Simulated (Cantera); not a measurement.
An isothermal, constant-pressure homogeneous reactor starts with C₂H₄ : O₂ : N₂ = 0.024 : 0.0038 : 1 (molar parts), at 1475 K and 1.78 atm. Integrator tolerance rtol = 1e-08.

Computed with Cantera and GRI-Mech 3.0 (53 species, 325 reactions). GRI-Mech 3.0 was tuned for natural gas; its chemistry of ethylene as a main component is partial and can be far from experiment. GRI-Mech 3.0 stops at C3 and has no aromatics, soot or wall deposition, so with more carbon than oxygen in the feed, carbon stays in small species such as C2H2 where larger ones or solid carbon would form.

Problem. What does this change do: N2 1 to 0.43 parts?

Solution. 
```
quantity                                              before                                      after
-----------------  -----------------------------------------  -----------------------------------------
x(C₂H₄) at 3.00 s   0.000268 (gas-phase equilibrium 6.70e-5)   0.00120 (gas-phase equilibrium 0.000470)
x(O₂) at 3.00 s        <1e-12 (gas-phase equilibrium <1e-12)      <1e-12 (gas-phase equilibrium <1e-12)
x(NO) at 3.00 s       2.30e-9 (gas-phase equilibrium <1e-12)    1.32e-10 (gas-phase equilibrium <1e-12)
x(HCO) at 3.00 s   2.55e-11 (gas-phase equilibrium 3.60e-11)  8.71e-11 (gas-phase equilibrium 1.13e-10)
x(HCN) at 3.00 s      1.50e-6 (gas-phase equilibrium 0.0296)     1.15e-6 (gas-phase equilibrium 0.0524)
x(CO₂) at 3.00 s   0.000146 (gas-phase equilibrium 4.99e-10)   0.000271 (gas-phase equilibrium 1.85e-9)
x(N₂O) at 3.00 s       <1e-12 (gas-phase equilibrium <1e-12)      <1e-12 (gas-phase equilibrium <1e-12)
```

Problem. What does this change do: O2 0.0038 to 0.00045 parts?

Solution. 
```json
[
 {"quantity": "x(C₂H₄) at 3.00 s", "before": "0.000268 (gas-phase equilibrium 6.70e-5)", "after": "0.000311 (gas-phase equilibrium 7.69e-5)"},
 {"quantity": "x(O₂) at 3.00 s", "before": "<1e-12 (gas-phase equilibrium <1e-12)", "after": "<1e-12 (gas-phase equilibrium <1e-12)"},
 {"quantity": "x(NO) at 3.00 s", "before": "2.30e-9 (gas-phase equilibrium <1e-12)", "after": "1.88e-9 (gas-phase equilibrium <1e-12)"},
 {"quantity": "x(HCO) at 3.00 s", "before": "2.55e-11 (gas-phase equilibrium 3.60e-11)", "after": "3.39e-12 (gas-phase equilibrium 4.03e-12)"},
 {"quantity": "x(HCN) at 3.00 s", "before": "1.50e-6 (gas-phase equilibrium 0.0296)", "after": "3.23e-7 (gas-phase equilibrium 0.0338)"},
 {"quantity": "x(CO₂) at 3.00 s", "before": "0.000146 (gas-phase equilibrium 4.99e-10)", "after": "2.80e-6 (gas-phase equilibrium 5.84e-12)"},
 {"quantity": "x(N₂O) at 3.00 s", "before": "<1e-12 (gas-phase equilibrium <1e-12)", "after": "<1e-12 (gas-phase equilibrium <1e-12)"}
]
```

Problem. What does this change do: O2 0.0038 to 0.0015 parts?

Solution. 
```csv
quantity,before,after
x(C₂H₄) at 3.00 s,0.000268 (gas-phase equilibrium 6.70e-5),0.000294 (gas-phase equilibrium 7.42e-5)
x(O₂) at 3.00 s,<1e-12 (gas-phase equilibrium <1e-12),<1e-12 (gas-phase equilibrium <1e-12)
x(NO) at 3.00 s,2.30e-9 (gas-phase equilibrium <1e-12),2.64e-9 (gas-phase equilibrium <1e-12)
x(HCO) at 3.00 s,2.55e-11 (gas-phase equilibrium 3.60e-11),1.07e-11 (gas-phase equilibrium 1.37e-11)
x(HCN) at 3.00 s,1.50e-6 (gas-phase equilibrium 0.0296),9.26e-7 (gas-phase equilibrium 0.0325)
x(CO₂) at 3.00 s,0.000146 (gas-phase equilibrium 4.99e-10),2.56e-5 (gas-phase equilibrium 6.85e-11)
x(N₂O) at 3.00 s,<1e-12 (gas-phase equilibrium <1e-12),<1e-12 (gas-phase equilibrium <1e-12)
```
